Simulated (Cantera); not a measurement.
Charge: 1 mol acetone, 1.3 mol H2O, 3.7 mol H2, equilibrated at 948.15 K and 100000 Pa.

These are equilibrium values from Cantera (NASA tables, ideal gas, pure condensed phases), not measurements of a reactor. Candidate condensed phases: C, C6H6, C7H8, C8H18, H2O; 110 gas species. The feed counts by its element totals alone. Kinetics and transport are ignored.

Base state: H2 0.682, CO 0.127, H2O 0.0834, CH4 0.0797, CO2 0.0280 (mole fractions); condensed: C(graphite).

Question: What changes in the equilibrium state with this change: H2 from 3.7 to 0.36 mol?

Answer: 
```
species           before   after
----------------  ------  ------
H2                 0.682   0.594
CO                 0.127   0.183
H2O               0.0834   0.105
CO2               0.0280  0.0583
CH4               0.0797  0.0604
C(graphite), mol   0.974    1.28
```
